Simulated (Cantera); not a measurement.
Charge: 1 mol SiC, 0.21 mol CO2, 310 mol N2, held at 0.100 bar.

Cantera equilibrium calculation (NASA polynomials, part measured and part estimated; ideal gas, pure solids and liquids). Candidate condensed phases: C, Si, SiC, SiO2, Si2N2O, Si3N4; 34 gas species. Mutual solubility and eutectic melting of coexisting phases are not modelled. Rates play no part.

log p: log10 of the partial pressure in bar; n: condensed amount in mol.

```csv
T (K),log p N2,log p CO,log p SiO,log p Si,log p SiN,log p Si2N,n SiC(s),n Si2N2O(s),n Si3N4(s)
1600,-1.00,-3.95,-5.91,-8.70,-9.27,-10.73,0.861,0.0674,0
1625,-1.00,-3.89,-5.63,-8.35,-8.95,-10.28,0.813,0.0155,0.0496
1650,-1.00,-3.88,___,___,-8.66,___,0.802,0,0.0620
1675,-1.00,-3.89,___,___,-8.37,___,0.809,0,0.0575
1700,-1.00,-3.90,-5.04,-7.37,-8.09,-9.04,0.818,0,0.0510
1725,-1.00,-3.91,-4.87,-7.07,-7.82,-8.65,0.832,0,0.0418
1750,-1.00,-3.94,-4.71,-6.77,-7.56,-8.27,0.851,0,0.0292
1775,-1.00,-3.97,-4.56,-6.48,-7.30,-7.91,0.875,0,0.0129
1800,-1.00,-3.99,-4.48,-6.23,-7.08,-7.61,0.894,0,0
1825,-1.00,-3.99,-4.48,-6.04,-6.93,-7.43,0.893,0,0
1850,-1.00,-3.99,-4.48,-5.86,-6.78,-7.26,0.892,0,0
```

Question: What belongs in the gaps?

Answer: 
- 1675, log p SiO: -5.22
- 1675, log p Si: -7.69
- 1675, log p Si2N: -9.44
- 1650, log p SiO: -5.41
- 1650, log p Si: -8.01
- 1650, log p Si2N: -9.85
